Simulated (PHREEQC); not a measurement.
0.011 mol of Pyrite (FeS2) reacts with 1 kg of water holding 0.0044 mol KCl at 25 °C by the database's rate law, with log area 1.5 (m² per mol), exponents 0.67, 0.5 (O2) and -0.11 (H+). Oxygen alone is held at its pressure in air (log pO2 = -0.68). No CO2 enters from the air. Nothing may precipitate in this run.

The numbers come from PHREEQC with the ion-association model, phreeqc.dat.

```tsv
time (s)	pH	dissolved Fe (mol/kgw)	dissolved S (mol/kgw)
62500	4.65	8.20e-6	1.64e-5
125000	4.39	1.53e-5	3.07e-5
187500	4.24	2.21e-5	4.42e-5
250000	4.13	2.87e-5	5.73e-5
312500	4.05	3.51e-5	7.01e-5
375000	3.98	4.14e-5	8.27e-5
437500	3.93	4.75e-5	9.51e-5
500000	3.88	5.36e-5	0.000107
562500	3.84	5.97e-5	0.000119
625000	3.80	6.57e-5	0.000131
687500	3.77	7.16e-5	0.000143
750000	3.74	7.74e-5	0.000155
812500	3.71	8.33e-5	0.000167
875000	3.69	8.90e-5	0.000178
937500	3.66	9.48e-5	0.000190
1000000	3.64	0.000100	0.000201
```

Along this series the solution becomes supersaturated in solids that the run did not let form, among them Fe(OH)3(a), Jarosite-K.
